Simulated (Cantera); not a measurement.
Thermodynamics of roasting and sulfation, feed FeS + O₂ + N₂

Input: 1 mol FeS, 0.16 mol O₂, 3.6 mol N₂.

Equilibrium computed with Cantera from the NASA thermochemical tables; the gas is ideal and each condensed phase is pure. Candidate condensed phases: Fe, FeO, FeS, FeSO₄, FeS₂, Fe₂O₃, Fe₂(SO₄)₃, Fe₃O₄, S; 19 gas species. Metal and sulfide melt together well below either melting point, which pure phases cannot show. Mutual solubility and eutectic melting of coexisting phases are not modelled. The tables' stoichiometric FeO is somewhat more stable than real wüstite, so its field is too wide. FeO, FeS: taken at fixed stoichiometry. Rates play no part.

**Question.** Map the stable condensed phases over T = 748, 798, 848, 898, 948, 998, 1048, 1098, 1148, 1198, 1248, 1298 K and P in Pa = 1000, 2300, 5400, 13000, 29000, 68000, 160000, 370000, 860000, 2000000.

**Answer.** 
```
T in K \ P in Pa
            1000    2300    5400   13000   29000   68000  160000  370000  860000 2000000
   1298        A       A       A       A       A       A       B       B       B       B
   1248        A       A       A       A       B       B       B       B       B       B
   1198        A       A       A       B       B       B       B       B       B       B
   1148        A       B       B       B       B       B       B       B       B       B
   1098        B       B       B       B       B       B       B       B       B       B
   1048        B       B       B       B       B       B       B       B       B       B
    998        B       B       B       B       B       B       B       B       B       B
    948        B       B       B       B       B       B       B       B       B       B
    898        B       B       B       B       B       B       B       B       B       B
    848        B       B       B       B       B       B       B       C       C       C
    798        B       B       B       B       C       C       C       C       C       C
    748        C       C       C       C       C       C       C       C       C       C
```
A: FeO + FeS; B: FeS + Fe₃O₄; C: FeS + FeS₂ + Fe₃O₄.
